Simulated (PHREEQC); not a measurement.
PHREEQC input (ion-association model, phreeqc.dat):

```
SOLUTION 1
  temp 20
  units mol/kgw
  pH 7 charge
  S(6) 0.18
  Cl 0.0098
  Ca 0.0049
END
```

Output (species under 1e-08 mol/kgw left out):

```
Initial solution 1.

-----------------------------Solution composition------------------------------

	Elements           Molality       Moles

	Ca                4.900e-03   4.900e-03
	Cl                9.800e-03   9.800e-03
	S(6)              1.800e-01   1.800e-01

----------------------------Description of solution----------------------------

                                       pH  =   0.782      Charge balance
                                       pe  =   4.000
    Specific Conductance (µS/cm,  20°C)  = 58515
                        Density (g/cm³)  =   1.00971
                               Volume (L)  =   1.00841
                        Activity of water  =   0.993
                 Ionic strength (mol/kgw)  =   2.461e-01
                       Mass of water (kg)  =   1.000e+00
                 Total alkalinity (eq/kg)  =  -3.600e-01
                       Temperature (°C)  =  20.00
                  Electrical balance (eq)  =   1.317e-09
 Percent error, 100*(Cat-|An|)/(Cat+|An|)  =   0.00
                               Iterations  =   8
                                  Total H  = 1.113724e+02
                                  Total O  = 5.622622e+01

----------------------------Distribution of species----------------------------

                                               Log       Log       Log    mole V
   Species          Molality    Activity  Molality  Activity     Gamma  cm³/mol

   H+              2.090e-01   1.653e-01    -0.680    -0.782    -0.102      0.00
   H2O             5.551e+01   9.932e-01     1.744    -0.003     0.000     18.05
Ca            4.900e-03
   Ca+2            2.535e-03   7.781e-04    -2.596    -3.109    -0.513    -17.25
   CaHSO4+         1.399e-03   1.036e-03    -2.854    -2.984    -0.130     (0)
   CaSO4           9.652e-04   1.022e-03    -3.015    -2.991     0.025      7.30
Cl            9.800e-03
   Cl-             9.800e-03   6.881e-03    -2.009    -2.162    -0.154     18.32
S(6)          1.800e-01
   HSO4-           1.496e-01   1.108e-01    -0.825    -0.956    -0.130     40.31
   SO4-2           2.807e-02   7.669e-03    -1.552    -2.115    -0.563     15.47
   CaHSO4+         1.399e-03   1.036e-03    -2.854    -2.984    -0.130     (0)
   CaSO4           9.652e-04   1.022e-03    -3.015    -2.991     0.025      7.30

------------------------------Saturation indices-------------------------------

  Phase               SI** log IAP   log K(293 K,   1 atm)

  Gypsum           -0.65     -5.23   -4.58  CaSO4:2H2O
  H2(g)            -9.60    -12.69   -3.09  H2
  H2O(g)           -1.64     -0.00    1.63  H2O
  O2(g)           -65.79    -68.64   -2.85  O2

**For a gas, SI = log10(fugacity). Fugacity = pressure * phi / 1 atm.
  For ideal gases, phi = 1.
```

This is a speciation only: nothing precipitates in the calculation. Rows of some solids may be left out of the saturation table. The pe isn't typed and stays at its default of 4, so the indices of metals, sulfur and redox gases mean little.
